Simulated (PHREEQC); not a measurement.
A solution holds 0.053 mol Pb(NO3)2, 0.00011 mol H3AsO4, 7.7e-05 mol H2SO4 and 0.27 mol NaCl per kg of water, at 20 °C. Closed to the air; pH follows from the charge balance.

Model: ion-association model, wateq4f.dat, run in PHREEQC.

Problem. Give the saturation index SI = log(IAP/K) of Pb3(AsO4)2 (Pb3(AsO4)2), Mirabilite (Na2SO4:10H2O), Cotunnite (PbCl2), Larnakite (PbO:PbSO4), before anything precipitates. Which could form?

Solution. Pb3(AsO4)2 -3.03; Mirabilite -5.11; Cotunnite +0.80; Larnakite -2.24. Supersaturated: Cotunnite. (pH 3.69.)

The database has no arsenate complexes of Pb.

A positive SI says that a solid can form, not how fast.
